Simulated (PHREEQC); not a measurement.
Sulfide liquor

Make-up at 60 °C: 0.11 mol Na2S, 0.0018 mol HCl and 0.00014 mol FeCl2 per kg of water. It is in equilibrium with CO2 at log p = -1 (atm). Otherwise closed; pH follows from the charge balance.

The numbers come from PHREEQC with the ion-association model, phreeqc.dat.

Problem. Give the saturation index SI = log(IAP/K) of Siderite (FeCO3), Halite (NaCl), before anything precipitates. Which could form?

Solution. Siderite -3.95; Halite -5.25. All of them are undersaturated. (pH 7.90.)

Away from 25 °C the constants follow the database's enthalpies or fits; those with neither stay at their 25 °C values.

A positive SI says that a solid can form, not how fast.
